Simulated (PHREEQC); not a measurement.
Part of a PHREEQC output (Pitzer model, pitzer.dat) (species under 1e-09 mol/kgw left out):

```
Initial solution 1.

-----------------------------Solution composition------------------------------

	Elements           Molality       Moles

	C(4)              1.239e-05   1.239e-05  Equilibrium with CO2(g)
	Cl                5.700e-02   5.700e-02
	Li                3.600e-04   3.600e-04
	S(6)              1.800e-04   1.800e-04

----------------------------Description of solution----------------------------

                                       pH  =   1.319      Charge balance
                                       pe  =   4.000
    Specific Conductance (µS/cm,  20°C)  = 18645
                        Density (g/cm³)  =   0.99926
                               Volume (L)  =   1.00284
                        Activity of water  =   0.998
                 Ionic strength (mol/kgw)  =   5.731e-02
                       Mass of water (kg)  =   1.000e+00
                 Total alkalinity (eq/kg)  =  -5.700e-02
                       Total CO2 (mol/kg)  =   1.239e-05
                       Temperature (°C)  =  20.00
                  Electrical balance (eq)  =   3.004e-14
 Percent error, 100*(Cat-|An|)/(Cat+|An|)  =   0.00
                               Iterations  =  22
                         Gamma iterations  =   3
                      Osmotic coefficient  =   0.94832
                         Density of water  =   0.99820
                                  Total H  = 1.110694e+02
                                  Total O  = 5.550696e+01

----------------------------Distribution of species----------------------------

                                                    MacInnes  MacInnes
                                MacInnes       Log       Log       Log    mole V
   Species          Molality    Activity  Molality  Activity     Gamma  cm³/mol

   H+              5.689e-02   4.797e-02    -1.245    -1.319    -0.074      0.00
   H2O             5.551e+01   9.980e-01     1.744    -0.001     0.000     18.05
C(4)          1.239e-05
   CO2             1.239e-05   1.239e-05    -4.907    -4.907    -0.000     34.19
Cl            5.700e-02
   Cl-             5.700e-02   4.601e-02    -1.244    -1.337    -0.093     18.09
Li            3.600e-04
   Li+             3.600e-04   3.028e-04    -3.444    -3.519    -0.075     -1.08
S(6)          1.800e-04
   HSO4-           1.132e-04   9.357e-05    -3.946    -4.029    -0.083     40.09
   SO4-2           6.683e-05   2.350e-05    -4.175    -4.629    -0.454     14.77

------------------------------Saturation indices-------------------------------

  Phase               SI** log IAP   log K(293 K,   1 atm)

  CO2(g)           -3.50     -4.91   -1.41  CO2	 Pressure   0.0 atm, phi 1.000
  H2O(g)           -1.63     -0.00    1.63  H2O

**For a gas, SI = log10(fugacity). Fugacity = pressure * phi / 1 atm.
  For ideal gases, phi = 1.
```

Q: What share of the S does its main species hold, and what mean charge does dissolved S carry?

A: HSO4- holds 63 % of the S; over all its species the charge per S is -1.37.

Precipitation was switched off in this run. Rows of some solids may be left out of the saturation table. The pe isn't typed and stays at its default of 4, so the indices of metals, sulfur and redox gases mean little.
